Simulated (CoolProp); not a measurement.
A single-stage vapour-compression cycle with the fluid: evaporating at 221.15 K (dew point), condensing at 256.15 K (bubble point), superheat 0 K, subcooling 8 K, compressor efficiency 0.9, no pressure losses. The same conditions are run with several fluids, on thermodynamics alone (safety and materials aside).

The numbers come from the reference Helmholtz-energy equation of state of each fluid (dimethyl ether: Wu 2011; C3F8 (R218): Lemmon 2006; CH2F2 (R32): Tillner-Roth 1997; CHF3 (R23): Penoncello 2003; fluoroethane (R161): Wu 2012; R134a: Tillner-Roth 1994) in CoolProp.

```json
[
 {"fluid": "dimethyl ether", "cooling COP": "5.27", "pressure ratio": "5.38", "discharge temperature (K)": "286.7", "refrigerating effect (kJ/kg)": "435", "volumetric capacity (kJ/m³)": "289"},
 {"fluid": "C3F8 (R218)", "cooling COP": "5.03", "pressure ratio": "4.76", "discharge temperature (K)": "256.2", "refrigerating effect (kJ/kg)": "84.2", "volumetric capacity (kJ/m³)": "428"},
 {"fluid": "CH2F2 (R32)", "cooling COP": "5.06", "pressure ratio": "4.56", "discharge temperature (K)": "309.9", "refrigerating effect (kJ/kg)": "339", "volumetric capacity (kJ/m³)": "995"},
 {"fluid": "CHF3 (R23)", "cooling COP": "4.91", "pressure ratio": "3.47", "discharge temperature (K)": "285.2", "refrigerating effect (kJ/kg)": "175", "volumetric capacity (kJ/m³)": "3290"},
 {"fluid": "fluoroethane (R161)", "cooling COP": "5.22", "pressure ratio": "4.82", "discharge temperature (K)": "291.4", "refrigerating effect (kJ/kg)": "387", "volumetric capacity (kJ/m³)": "512"},
 {"fluid": "R134a", "cooling COP": "5.27", "pressure ratio": "5.76", "discharge temperature (K)": "275.2", "refrigerating effect (kJ/kg)": "199", "volumetric capacity (kJ/m³)": "294"}
]
```

The compression ends wet for: C3F8 (R218).
